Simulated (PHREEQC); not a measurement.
0.41 mol of Quartz (SiO2) reacts with 1 kg of water at 40 °C by the database's rate law, with 3.7 m² per mol, salt factor 1. Oxygen alone is held at its pressure in air (log pO2 = -0.68). The system is closed to CO2. Nothing may precipitate in this run.

All values are PHREEQC results (ion-association model, phreeqc.dat), not measurements.

| time (s) | pH | dissolved Si (mol/kgw) | SI of Quartz |
|---|---|---|---|
| 2500000 | 6.77 | 4.38e-7 | -2.59 |
| 5000000 | 6.77 | 8.74e-7 | -2.29 |
| 7500000 | 6.76 | 1.31e-6 | -2.11 |
| 1.00e7 | 6.76 | 1.74e-6 | -1.99 |
| 1.25e7 | 6.76 | 2.18e-6 | -1.89 |
| 1.50e7 | 6.76 | 2.61e-6 | -1.81 |
| 1.75e7 | 6.76 | 3.04e-6 | -1.75 |
| 2.00e7 | 6.76 | 3.47e-6 | -1.69 |
| 2.25e7 | 6.76 | 3.90e-6 | -1.64 |
| 2.50e7 | 6.76 | 4.33e-6 | -1.59 |
| 2.75e7 | 6.76 | 4.75e-6 | -1.55 |
| 3.00e7 | 6.76 | 5.18e-6 | -1.52 |
| 3.25e7 | 6.76 | 5.60e-6 | -1.48 |
| 3.50e7 | 6.76 | 6.03e-6 | -1.45 |
| 3.75e7 | 6.76 | 6.45e-6 | -1.42 |
| 4.00e7 | 6.75 | 6.87e-6 | -1.39 |

Species that the database lacks are ignored. At this temperature some constants are extrapolated from 25 °C, and those without enthalpy data are left unchanged.
